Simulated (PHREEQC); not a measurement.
# Acid mine or pickling water: an equilibrium model

Synthetic water in mmol/kgw, 20 °C, pH 2.42, pe 10.9: Na 4.97; K 0.237; Ca 0.889; Mg 1.65; Cl 3.77; S(6) 8.26; Cu(2) 0.00831; Al 0.951; Mn(2) 0.138; Si 0.0208; B 0.00102.

Valence states are taken as typed.

The numbers come from PHREEQC with the ion-association model, wateq4f.dat.

### Question
Give the saturation index SI = log(IAP/K) of Chalcanthite (CuSO4:5H2O), Gypsum (CaSO4:2H2O), Chalcedony (SiO2), before anything precipitates. Which could form?

### Answer
Chalcanthite -5.30; Gypsum -1.35; Chalcedony -1.07. All of them are undersaturated. (pH 2.42.)
